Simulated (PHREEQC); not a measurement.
PHREEQC input (ion-association model, phreeqc.dat):

```
SOLUTION 1
  temp 35
  units mol/kgw
  pH 7 charge
  F 0.6142
  N(-3) 0.24
  Si 0.0077
  B 0.022
  Cl 0.012
END
```

Output:

```
Initial solution 1.

-----------------------------Solution composition------------------------------

	Elements           Molality       Moles

	B                 2.200e-02   2.200e-02
	Cl                1.200e-02   1.200e-02
	F                 6.142e-01   6.142e-01
	N(-3)             2.400e-01   2.400e-01
	Si                7.700e-03   7.700e-03

----------------------------Description of solution----------------------------

                                       pH  =   2.790      Charge balance
                                       pe  =   4.000
    Specific Conductance (µS/cm,  35°C)  = 24074
                        Density (g/cm³)  =   1.00164
                               Volume (L)  =   1.01550
                        Activity of water  =   0.988
                 Ionic strength (mol/kgw)  =   2.498e-01
                       Mass of water (kg)  =   1.000e+00
                 Total alkalinity (eq/kg)  =  -3.862e-01
                       Temperature (°C)  =  35.00
                  Electrical balance (eq)  =  -6.418e-17
 Percent error, 100*(Cat-|An|)/(Cat+|An|)  =  -0.00
                               Iterations  =  18
                                  Total H  = 1.122619e+02
                                  Total O  = 5.550626e+01

----------------------------Distribution of species----------------------------

                                               Log       Log       Log    mole V
   Species          Molality    Activity  Molality  Activity     Gamma  cm³/mol

   H+              2.065e-03   1.624e-03    -2.685    -2.790    -0.104      0.00
   OH-             1.859e-11   1.273e-11   -10.731   -10.895    -0.164     -3.09
   H2O             5.551e+01   9.885e-01     1.744    -0.005     0.000     18.12
B             2.200e-02
   BF4-            2.195e-02   1.612e-02    -1.658    -1.793    -0.134     (0)
   BF3OH-          4.567e-05   3.354e-05    -4.340    -4.474    -0.134     (0)
   BF2(OH)2-       4.161e-07   3.055e-07    -6.381    -6.515    -0.134     (0)
   H3BO3           7.118e-10   7.539e-10    -9.148    -9.123     0.025     39.90
   BF(OH)3-        3.291e-11   2.416e-11   -10.483   -10.617    -0.134     (0)
   H2BO3-          4.341e-16   3.188e-16   -15.362   -15.496    -0.134     (0)
Cl            1.200e-02
   Cl-             1.200e-02   8.339e-03    -1.921    -2.079    -0.158     18.72
F             6.142e-01
   HF              2.010e-01   2.129e-01    -0.697    -0.672     0.025     12.90
   F-              1.063e-01   7.276e-02    -0.974    -1.138    -0.164     -0.81
   HF2-            8.641e-02   6.345e-02    -1.063    -1.198    -0.134     22.89
   BF4-            2.195e-02   1.612e-02    -1.658    -1.793    -0.134     (0)
   SiF6-2          7.700e-03   2.078e-03    -2.114    -2.682    -0.569     44.93
   BF3OH-          4.567e-05   3.354e-05    -4.340    -4.474    -0.134     (0)
   BF2(OH)2-       4.161e-07   3.055e-07    -6.381    -6.515    -0.134     (0)
   BF(OH)3-        3.291e-11   2.416e-11   -10.483   -10.617    -0.134     (0)
H(0)          3.200e-17
   H2              1.600e-17   1.695e-17   -16.796   -16.771     0.025     28.60
N(-3)         2.400e-01
   NH4+            2.400e-01   1.572e-01    -0.620    -0.803    -0.184     18.51
   NH3             1.031e-07   1.092e-07    -6.987    -6.962     0.025     24.72
O(0)          0.000e+00
   O2              0.000e+00   0.000e+00   -55.751   -55.726     0.025     31.10
Si            7.700e-03
   SiF6-2          7.700e-03   2.078e-03    -2.114    -2.682    -0.569     44.93
   H4SiO4          2.926e-15   3.099e-15   -14.534   -14.509     0.025     51.34
   H3SiO4-         5.591e-22   3.901e-22   -21.253   -21.409    -0.156     28.61
   H2SiO4-2        1.068e-31   3.019e-32   -30.971   -31.520    -0.549     (0)

------------------------------Saturation indices-------------------------------

  Phase               SI** log IAP   log K(308 K,   1 atm)

  Chalcedony      -11.06    -14.50   -3.44  SiO2
  H2(g)           -13.65    -16.77   -3.12  H2
  H2O(g)           -1.26     -0.01    1.26  H2O
  NH3(g)           -8.56     -6.96    1.60  NH3
  O2(g)           -52.77    -55.73   -2.96  O2
  Quartz          -10.66    -14.50   -3.84  SiO2
  SiO2(a)         -11.87    -14.50   -2.63  SiO2

**For a gas, SI = log10(fugacity). Fugacity = pressure * phi / 1 atm.
  For ideal gases, phi = 1.
```

Precipitation was switched off in this run. SiF6-2 is the database's only silicon fluoride. Real BF4- forms and hydrolyses slowly; the run takes it at equilibrium. Rows of some solids may be left out of the saturation table. The pe isn't typed and stays at its default of 4, so the indices of metals, sulfur and redox gases mean little. The printed conductance leaves out ions that have no diffusion coefficient in the database. Solids whose constants lack an enthalpy keep their 25 °C log K in the table.
